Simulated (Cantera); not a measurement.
**SiO₂ + HF (oxide etching and cleaning by halides)**

Charge: 1 mol SiO₂, a varied amount of HF, equilibrated at 1.20 mbar.

Method: chemical equilibrium by Gibbs-energy minimisation in Cantera with the NASA 1993 tables (ideal gas, pure condensed phases). Candidate condensed phases: H₂O, Si, SiO₂; 38 gas species. The tables' values for SiF₂, SiF₃ are old estimates. The tables hold silica as quartz up to 1696 K and as liquid above; real silica turns to tridymite and cristobalite and melts near 1996 K. Kinetics and transport are ignored.

Stable condensed phases:

```
T in °C \ n(HF) in mol
         4.8 5.6 6.5 7.5 8.8  10  12  14  16  19  22  25
   1000    A   A   A   A   A   A   A   A   A   A   A   A
    950    A   A   A   A   A   A   A   A   A   A   A   B
    900    A   A   A   A   A   A   A   A   A   A   B   B
    850    A   A   A   A   A   A   A   A   A   A   B   B
    800    A   A   A   A   A   A   A   A   A   B   B   B
    750    A   A   A   A   A   A   A   A   B   B   B   B
    700    A   A   A   A   A   A   A   B   B   B   B   B
    650    A   A   A   A   A   A   B   B   B   B   B   B
    600    A   A   A   A   A   B   B   B   B   B   B   B
```

A: SiO₂; B: gas only.
